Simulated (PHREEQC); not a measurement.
# Silver or lead bath (model solution)

Dissolve 0.00176 mol/kgw Pb(NO3)2, 2.6e-05 mol/kgw KNO3 and 0.0064 mol/kgw Zn(NO3)2 at 26 °C. Closed to the air; pH follows from the charge balance.

The numbers come from PHREEQC with the ion-association model, phreeqc.dat.

Q: Give the saturation index SI = log(IAP/K) of Pb(OH)2 (Pb(OH)2), Zn(OH)2(e) (Zn(OH)2), before anything precipitates. Which could form?

A: Pb(OH)2 -0.54; Zn(OH)2(e) -3.30. All of them are undersaturated. (pH 5.32.)

A positive SI says that a solid can form, not how fast.
